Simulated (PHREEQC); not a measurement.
Part of a PHREEQC output (Pitzer model, pitzer.dat) (species under 1e-09 mol/kgw left out):

```
Initial solution 1.

-----------------------------Solution composition------------------------------

	Elements           Molality       Moles

	Br                1.070e-03   1.070e-03
	Ca                4.300e-04   4.300e-04
	Cl                8.440e-03   8.440e-03
	K                 4.330e-03   4.330e-03
	Mg                2.400e-02   2.400e-02
	Mn                4.820e-04   4.820e-04
	Na                4.580e-02   4.580e-02
	S(6)              5.450e-02   5.450e-02

----------------------------Description of solution----------------------------

                                       pH  =   2.040
                                       pe  =   4.000
    Specific Conductance (µS/cm,  67°C)  = 24761
                        Density (g/cm³)  =   0.98560
                               Volume (L)  =   1.02222
                        Activity of water  =   0.998
                 Ionic strength (mol/kgw)  =   1.574e-01
                       Mass of water (kg)  =   1.000e+00
                 Total alkalinity (eq/kg)  =  -3.748e-02
                       Temperature (°C)  =  67.00
                  Electrical balance (eq)  =   1.893e-02
 Percent error, 100*(Cat-|An|)/(Cat+|An|)  =   9.19
                               Iterations  =   9
                         Gamma iterations  =   4
                      Osmotic coefficient  =   0.80957
                         Density of water  =   0.97945
                                  Total H  = 1.110499e+02
                                  Total O  = 5.572422e+01

----------------------------Distribution of species----------------------------

                                                    MacInnes  MacInnes
                                MacInnes       Log       Log       Log    mole V
   Species          Molality    Activity  Molality  Activity     Gamma  cm³/mol

   H+              1.249e-02   9.120e-03    -1.904    -2.040    -0.136      0.00
   H2O             5.551e+01   9.978e-01     1.744    -0.001     0.000     18.39
Br            1.070e-03
   Br-             1.070e-03   7.798e-04    -2.971    -3.108    -0.137     25.39
Ca            4.300e-04
   Ca+2            4.300e-04   8.801e-05    -3.367    -4.055    -0.689    -17.30
Cl            8.440e-03
   Cl-             8.440e-03   6.094e-03    -2.074    -2.215    -0.141     18.35
K             4.330e-03
   K+              4.330e-03   3.180e-03    -2.364    -2.498    -0.134     10.18
Mg            2.400e-02
   Mg+2            2.400e-02   5.706e-03    -1.620    -2.244    -0.624    -22.32
Mn            4.820e-04
   Mn+2            4.820e-04   1.053e-04    -3.317    -3.978    -0.661    -18.04
Na            4.580e-02
   Na+             4.580e-02   3.436e-02    -1.339    -1.464    -0.125      0.31
S(6)          5.450e-02
   SO4-2           2.950e-02   6.023e-03    -1.530    -2.220    -0.690     17.10
   HSO4-           2.500e-02   1.813e-02    -1.602    -1.742    -0.140     41.88

------------------------------Saturation indices-------------------------------

  Phase               SI** log IAP   log K(340 K,   1 atm)

  Arcanite         -5.68     -7.22   -1.53  K2SO4
  Bischofite      -10.76     -6.68    4.08  MgCl2:6H2O
  Brucite         -13.44    -23.88  -10.44  Mg(OH)2
  Carnallite      -15.79    -11.39    4.40  KMgCl3:6H2O
  Epsomite         -2.85     -4.47   -1.62  MgSO4:7H2O
  Glaserite       -10.14    -13.40   -3.26  NaK3(SO4)2
  Glauberite       -5.47    -11.42   -5.95  Na2Ca(SO4)2
  Goergeyite       -9.82    -38.59  -28.78  K2Ca5(SO4)6H2O
  Gypsum           -1.54     -6.28   -4.74  CaSO4:2H2O
  H2O(g)           -0.57     -0.00    0.57  H2O
  Halite           -5.30     -3.68    1.62  NaCl
  Hexahydrite      -2.78     -4.47   -1.69  MgSO4:6H2O
  Kainite          -8.99     -9.18   -0.19  KMgClSO4:3H2O
  Kieserite        -3.29     -4.46   -1.17  MgSO4:H2O
  Leonhardite      -3.58     -4.47   -0.89  MgSO4:4H2O
  Leonite          -7.70    -11.68   -3.98  K2Mg(SO4)2:4H2O
  MgCl2_2H2O      -18.17     -6.68   11.49  MgCl2:2H2O
  MgCl2_4H2O      -12.81     -6.68    6.13  MgCl2:4H2O
  Mirabilite       -5.18     -5.16    0.02  Na2SO4:10H2O
  Misenite        -36.96    -47.76  -10.81  K8H6(SO4)7
  Pentahydrite     -3.18     -4.47   -1.28  MgSO4:5H2O
  Polyhalite      -10.49    -24.23  -13.74  K2MgCa2(SO4)4:2H2O
  Portlandite     -20.50    -25.69   -5.19  Ca(OH)2
  Schoenite        -7.36    -11.69   -4.33  K2Mg(SO4)2:6H2O
  Sylvite          -5.93     -4.71    1.21  KCl
  Syngenite        -6.36    -13.49   -7.14  K2Ca(SO4)2:H2O
  Thenardite       -4.63     -5.15   -0.51  Na2SO4

**For a gas, SI = log10(fugacity). Fugacity = pressure * phi / 1 atm.
  For ideal gases, phi = 1.
```

Question: What share of the S does its main species hold, and what mean charge does dissolved S carry?

Answer: SO4-2 holds 54 % of the S; over all its species the charge per S is -1.54.

This is a speciation only: nothing precipitates in the calculation. At this temperature some constants are extrapolated from 25 °C, and those without enthalpy data are left unchanged. Rows of some solids may be left out of the saturation table. The pe isn't typed and stays at its default of 4, so the indices of metals, sulfur and redox gases mean little. Solids whose constants lack an enthalpy keep their 25 °C log K in the table.
